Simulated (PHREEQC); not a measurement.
PHREEQC input (ion-association model, phreeqc.dat):

```
SOLUTION 1
  temp 25
  units mg/kgw
  pH 3.1
  pe 11.5
  Na 136
  K 3.9
  Ca 393
  Mg 951
  Cl 501
  S(6) 4500 as SO4
  Mn(2) 2.35
END
```

Output (species under 1e-10 mol/kgw left out):

```
Initial solution 1.

-----------------------------Solution composition------------------------------

	Elements           Molality       Moles

	Ca                9.805e-03   9.805e-03
	Cl                1.413e-02   1.413e-02
	K                 9.974e-05   9.974e-05
	Mg                3.912e-02   3.912e-02
	Mn(2)             4.278e-05   4.278e-05
	Na                5.916e-03   5.916e-03
	S(6)              4.684e-02   4.684e-02

----------------------------Description of solution----------------------------

                                       pH  =   3.100
                                       pe  =  11.500
    Specific Conductance (µS/cm,  25°C)  = 6248
                        Density (g/cm³)  =   1.00327
                               Volume (L)  =   1.00321
                        Activity of water  =   0.998
                 Ionic strength (mol/kgw)  =   1.172e-01
                       Mass of water (kg)  =   1.000e+00
                 Total alkalinity (eq/kg)  =  -1.875e-03
                       Temperature (°C)  =  25.00
                  Electrical balance (eq)  =  -1.999e-03
 Percent error, 100*(Cat-|An|)/(Cat+|An|)  =  -1.56
                               Iterations  =   7
                                  Total H  = 1.110143e+02
                                  Total O  = 5.569359e+01

----------------------------Distribution of species----------------------------

                                               Log       Log       Log    mole V
   Species          Molality    Activity  Molality  Activity     Gamma  cm³/mol

   H+              9.700e-04   7.943e-04    -3.013    -3.100    -0.087      0.00
   H2O             5.551e+01   9.984e-01     1.744    -0.001     0.000     18.07
Ca            9.805e-03
   Ca+2            6.233e-03   2.328e-03    -2.205    -2.633    -0.428    -17.39
   CaSO4           3.548e-03   3.645e-03    -2.450    -2.438     0.012      7.50
   CaHSO4+         2.464e-05   1.903e-05    -4.608    -4.720    -0.112     (0)
Cl            1.413e-02
   Cl-             1.413e-02   1.067e-02    -1.850    -1.972    -0.122     18.36
   MnCl+           5.736e-07   4.435e-07    -6.241    -6.353    -0.112     -2.91
   MnCl2           2.011e-09   2.066e-09    -8.697    -8.685     0.012     85.89
K             9.974e-05
   K+              9.411e-05   7.081e-05    -4.026    -4.150    -0.124      9.26
   KSO4-           5.626e-06   4.381e-06    -5.250    -5.358    -0.109     34.40
Mg            3.912e-02
   Mg+2            2.191e-02   8.563e-03    -1.659    -2.067    -0.408    -21.09
   MgSO4           1.720e-02   1.768e-02    -1.764    -1.753     0.012      5.84
Mn(2)         4.278e-05
   Mn+2            2.665e-05   1.020e-05    -4.574    -4.991    -0.417    -18.02
   MnSO4           1.555e-05   1.597e-05    -4.808    -4.797     0.012     22.54
   MnCl+           5.736e-07   4.435e-07    -6.241    -6.353    -0.112     -2.91
   MnCl2           2.011e-09   2.066e-09    -8.697    -8.685     0.012     85.89
Na            5.916e-03
   Na+             5.666e-03   4.398e-03    -2.247    -2.357    -0.110     -1.06
   NaSO4-          2.492e-04   1.941e-04    -3.603    -3.712    -0.109     16.56
S(6)          4.684e-02
   SO4-2           2.492e-02   8.805e-03    -1.604    -2.055    -0.452     15.68
   MgSO4           1.720e-02   1.768e-02    -1.764    -1.753     0.012      5.84
   CaSO4           3.548e-03   3.645e-03    -2.450    -2.438     0.012      7.50
   HSO4-           8.804e-04   6.800e-04    -3.055    -3.167    -0.112     40.56
   NaSO4-          2.492e-04   1.941e-04    -3.603    -3.712    -0.109     16.56
   CaHSO4+         2.464e-05   1.903e-05    -4.608    -4.720    -0.112     (0)
   MnSO4           1.555e-05   1.597e-05    -4.808    -4.797     0.012     22.54
   KSO4-           5.626e-06   4.381e-06    -5.250    -5.358    -0.109     34.40

------------------------------Saturation indices-------------------------------

  Phase               SI** log IAP   log K(298 K,   1 atm)

  Gypsum           -0.11     -4.69   -4.58  CaSO4:2H2O
  H2(g)           -29.25    -32.35   -3.10  H2
  H2O(g)           -1.50     -0.00    1.50  H2O
  Halite           -5.90     -4.33    1.57  NaCl
  Hausmannite     -28.21     32.82   61.03  Mn3O4
  Manganite        -9.53     15.81   25.34  MnOOH
  O2(g)           -24.79    -27.68   -2.89  O2
  Pyrochroite     -13.99      1.21   15.20  Mn(OH)2
  Pyrolusite      -10.97     30.41   41.38  MnO2:H2O
  Sylvite          -7.02     -6.12    0.90  KCl

**For a gas, SI = log10(fugacity). Fugacity = pressure * phi / 1 atm.
  For ideal gases, phi = 1.
```

This is a speciation only: nothing precipitates in the calculation. Rows of some solids may be left out of the saturation table.
